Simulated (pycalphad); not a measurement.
Computed with pycalphad from the COST 507 light-alloy database (1999), at 1 atm. The database dates from 1999; later assessments differ in places, in temperatures and in the compounds included. Phase fractions are per mole of atoms. Diffusion is slow at the low end, where real alloys seldom reach equilibrium.

Task: Give the equilibrium state of B-30.28N (wt.%) at 1000 K.

Result: 
```
T = 1000.00 K, P = 101325 Pa, N = 1 mol of atoms
G = -76928 J/mol, H = -49499 J/mol, S = 27.43 J/(mol K)  (SER reference)
chemical potentials (J/mol): B -14702, N -262614
phase             fraction       x(B)       x(N)
BN_HP4              0.5020     0.5000     0.5000
BETA_RHOMBO_B       0.4980     1.0000       none
```

Task: Give the equilibrium state of B-30.28N (wt.%) at 2425 K.

Result: 
```
T = 2425.00 K, P = 101325 Pa, N = 1 mol of atoms
G = -134654 J/mol, H = 12102 J/mol, S = 60.52 J/(mol K)  (SER reference)
chemical potentials (J/mol): B -77304, N -305791
phase             fraction       x(B)       x(N)
BN_HP4              0.5020     0.5000     0.5000
LIQUID              0.4980     1.0000   1.74e-05
```

Database names, with the compositions (at.%) that they take in these runs: BN_HP4: B 50 N 50. BETA_RHOMBO_B is β-boron. An entry "none" or "no" means that the model of the phase leaves that element out.
